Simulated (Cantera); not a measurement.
An isothermal, constant-pressure homogeneous reactor starts with C2H6 : O2 : N2 = 0.011 : 0.0084 : 1 (molar parts), at 1225 K and 0.990 bar.

Computed with Cantera and GRI-Mech 3.0 (53 species, 325 reactions). GRI-Mech 3.0 stops at C3 and has no aromatics, soot or wall deposition, so with more carbon than oxygen in the feed, carbon stays in small species such as C2H2 where larger ones or solid carbon would form.

One state of this run: x C2H6 = 1.04e-5; x O2 = 9.78e-5; x HCO = 1.92e-10; x C2H2 = 0.00312; x HO2 = 1.61e-8; x NO = 1.10e-9; x CH4 = 0.00247. x: mole fraction; the columns are a selection and need not sum to one.

Question: Which value of t (s) does it belong to?
A. 1.71
B. 0.618
C. 0.224
D. 0.000500

Answer: C, 0.224
